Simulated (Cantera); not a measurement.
Source: NASA polynomial tables (part measured, part estimated), evaluated in Cantera. Values are per mole of reaction as written; species without (g) are pure solids or liquids, kept so even where they would boil at 1 bar. NbO: taken at fixed stoichiometry.

Question: Between 923 and 1148 K, where is each reaction favourable under standard conditions?
- 3 H2O2(g) + 6 NbO + 2 N(g) = 6 NbO2 + 2 NH3(g)

Answer: 
- 3 H2O2(g) + 6 NbO + 2 N(g) = 6 NbO2 + 2 NH3(g): ΔG° is -2360 kJ at 923 K and -2243 kJ at 1148 K; it stays negative (K > 1). ΔH° is -2810 kJ and ΔS° -494 J/K at 1148 K.
